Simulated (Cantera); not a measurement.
Input: 1 mol Si, a varied amount of CO, 5.9 mol H2, at 75.0 Torr.

Method: chemical equilibrium by Gibbs-energy minimisation in Cantera with the NASA 1993 tables (ideal gas, pure condensed phases). Candidate condensed phases: C, C6H6, C7H8, C8H18, H2O, Si, SiC, SiO2; 123 gas species. Mutual solubility and eutectic melting of coexisting phases are not modelled. The tables hold silica as quartz up to 1696 K and as liquid above; real silica turns to tridymite and cristobalite and melts near 1996 K. Kinetics and transport are ignored.

Stable condensed phases, one row left out:

```
T in °C \ n(CO) in mol
         2.4 3.6 5.5 8.4  13  19  29
   1400    A   A   A   A   A   A   B
   1350    A   A   A   A   A   A   A
   1300    A   A   A   A   A   C   C
   1250    A   D   C   C   C   C   C
   1200    D   C   C   C   C   C   C
   1100    C   C   C   C   C   C   C
   1050    C   C   C   C   C   C   C
   1000    C   C   C   C   C   C   C
    950    C   C   C   C   C   C   C
    900    C   C   C   C   C   C   C
    850    C   C   C   C   C   C   C
    800    C   C   C   C   C   C   C
```

A: SiC + SiO2; B: SiC; C: C + SiO2; D: C + SiC + SiO2.

### Question
Give the row for 1150 °C.

### Answer
2.4: C + SiO2; 3.6: C + SiO2; 5.5: C + SiO2; 8.4: C + SiO2; 13: C + SiO2; 19: C + SiO2; 29: C + SiO2.
